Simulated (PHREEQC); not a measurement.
PHREEQC input (ion-association model, wateq4f.dat):

```
SOLUTION_MASTER_SPECIES
  Tma  Tma+  0  Tma  74.145  # tetramethylammonium, taken as a free cation
SOLUTION_SPECIES
  Tma+ = Tma+
    -log_k 0
    -gamma 4.0 0
SOLUTION 1
  temp 20
  units mmol/kgw
  pH 7 charge
  Tma 3.8
  C(4) 14
  Na 28
END
```

Output (species under 1e-10 mol/kgw left out):

```
Initial solution 1.

-----------------------------Solution composition------------------------------

	Elements           Molality       Moles

	C(4)              1.400e-02   1.400e-02
	Na                2.800e-02   2.800e-02
	Tma               3.800e-03   3.800e-03

----------------------------Description of solution----------------------------

                                       pH  =  11.701      Charge balance
                                       pe  =   4.000
                        Activity of water  =   0.999
                 Ionic strength (mol/kgw)  =   4.120e-02
                       Mass of water (kg)  =   1.000e+00
                 Total alkalinity (eq/kg)  =   3.180e-02
                       Total CO2 (mol/kg)  =   1.400e-02
                       Temperature (°C)  =  20.00
                  Electrical balance (eq)  =  -5.778e-11
 Percent error, 100*(Cat-|An|)/(Cat+|An|)  =  -0.00
                               Iterations  =   8
                                  Total H  = 1.110169e+02
                                  Total O  = 5.555234e+01

----------------------------Distribution of species----------------------------

                                               Log       Log       Log    mole V
   Species          Molality    Activity  Molality  Activity     Gamma  cm³/mol

   OH-             4.127e-03   3.407e-03    -2.384    -2.468    -0.083     (0)
   H2O             5.551e+01   9.992e-01     1.744    -0.000     0.000     18.05
C(4)          1.400e-02
   CO3-2           1.154e-02   5.756e-03    -1.938    -2.240    -0.302     (0)
   NaCO3-          2.133e-03   1.792e-03    -2.671    -2.747    -0.076     (0)
   HCO3-           3.238e-04   2.721e-04    -3.490    -3.565    -0.076     (0)
   NaHCO3          3.276e-06   3.307e-06    -5.485    -5.481     0.004     (0)
   CO2             1.294e-09   1.306e-09    -8.888    -8.884     0.004     (0)
Na            2.800e-02
   Na+             2.586e-02   2.161e-02    -1.587    -1.665    -0.078     (0)
   NaCO3-          2.133e-03   1.792e-03    -2.671    -2.747    -0.076     (0)
   NaHCO3          3.276e-06   3.307e-06    -5.485    -5.481     0.004     (0)
Tma           3.800e-03
   Tma+            3.800e-03   3.153e-03    -2.420    -2.501    -0.081     (0)

------------------------------Saturation indices-------------------------------

  Phase               SI** log IAP   log K(293 K,   1 atm)

  CO2(g)           -7.48     -8.88   -1.41  CO2
  H2(g)           -31.40    -34.53   -3.13  H2
  H2O(g)           -1.64     -0.00    1.64  H2O
  Nahcolite        -4.64     -5.23   -0.59  NaHCO3
  Natron           -4.07     -5.57   -1.51  Na2CO3:10H2O
  O2(g)           -22.11    -24.96   -2.85  O2
  Thermonatrite    -5.73     -5.57    0.16  Na2CO3:H2O
  Trona           -10.23    -10.80   -0.57  NaHCO3:Na2CO3:2H2O

**For a gas, SI = log10(fugacity). Fugacity = pressure * phi / 1 atm.
  For ideal gases, phi = 1.
```

This is a speciation only: nothing precipitates in the calculation. Species that the database lacks are ignored. (CH3)4N+ isn't in the database: it is added as a free cation with an ion size of 4 Å. Rows of some solids may be left out of the saturation table. The pe isn't typed and stays at its default of 4, so the indices of metals, sulfur and redox gases mean little.
